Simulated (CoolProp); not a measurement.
A simple Rankine cycle with diethyl ether: condensing at 329.15 K, boiler at 1.64 MPa, turbine inlet 433.6 K, turbine efficiency 0.65, pump efficiency 0.6, no recuperator. Each further row changes one setting.

Computed with CoolProp (reference Helmholtz-energy equation of state, Thol 2014).

```csv
case,thermal efficiency (%),net work (kJ/kg),heat in (kJ/kg),turbine exit temperature (K),volume ratio over the turbine
as stated,10.0,49.9,499,387.3,9.14
turbine inlet 453.6 K,9.9,54.2,548,?,8.74
condensing temperature 321.15 K,10.9,56.3,519,383.3,11.7
boiler pressure 1.15 MPa,8.6,44.6,517,399.0,5.92
turbine efficiency 0.55,8.3,41.7,499,?,?
```

Fill in the missing entries.


- turbine inlet 453.6 K, turbine exit temperature (K): 409.9
- turbine efficiency 0.55, turbine exit temperature (K): 391.5
- turbine efficiency 0.55, volume ratio over the turbine: 9.25
